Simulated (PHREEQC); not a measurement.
NaHS is added in steps, without added water, to 1 kg of water holding 0.0032 mol/kgw NH4HF2, 3.4e-05 mol/kgw H2SiF6 and 0.0073 mol/kgw HBF4, at 10 °C. The system is closed to oxygen. CO2 is held at log p = -3.4 (atm). Only these solids could form: SiO2(a), Nahcolite, Natron.

Base run: PHREEQC, ion-association model, wateq4f.dat. Each further column changes one thing. The table gives HCO3- (mol/kgw).

| NaHS added (mol) | base | H2SiF6 left out | temperature from 10 to 45 °C | HBF4 left out | no solid may form |
|---|---|---|---|---|---|
| 0 | 1.68e-9 | 1.70e-9 | 1.14e-9 | 1.26e-8 | 1.68e-9 |
| 0.01031 | 2.48e-8 | 2.53e-8 | 1.70e-8 | 0.000198 | 2.48e-8 |
| 0.01719 | 1.22e-7 | 1.23e-7 | 6.79e-8 | 0.000374 | 1.22e-7 |
| 0.0275 | 6.75e-7 | 6.84e-7 | 3.61e-7 | 0.000610 | 6.75e-7 |
| 0.03781 | 1.73e-5 | 1.80e-5 | 4.06e-6 | 0.000820 | 1.73e-5 |
| 0.04469 | 3.88e-5 | 3.97e-5 | 8.59e-6 | 0.000949 | 3.88e-5 |
| 0.055 | 7.11e-5 | 7.21e-5 | 1.55e-5 | 0.00113 | 7.11e-5 |
| 0.06531 | 0.000103 | 0.000104 | 2.24e-5 | 0.00130 | 0.000103 |
| 0.07219 | 0.000124 | 0.000125 | 2.70e-5 | 0.00140 | 0.000124 |
| 0.0825 | 0.000155 | 0.000157 | 3.38e-5 | 0.00155 | 0.000155 |
| 0.09281 | 0.000186 | 0.000188 | 4.05e-5 | 0.00169 | 0.000186 |
| 0.09969 | 0.000206 | 0.000208 | 4.49e-5 | 0.00178 | 0.000206 |
| 0.11 | 0.000236 | 0.000238 | 5.15e-5 | 0.00191 | 0.000236 |

The polysulfide entries of wateq4f.dat were taken out for this run. At this temperature some constants are extrapolated from 25 °C, and those without enthalpy data are left unchanged. SiF6-2 is the database's only silicon fluoride. Real BF4- forms and hydrolyses slowly; the run takes it at equilibrium. Solids allowed in the column 'H2SiF6 left out': Nahcolite, Natron.
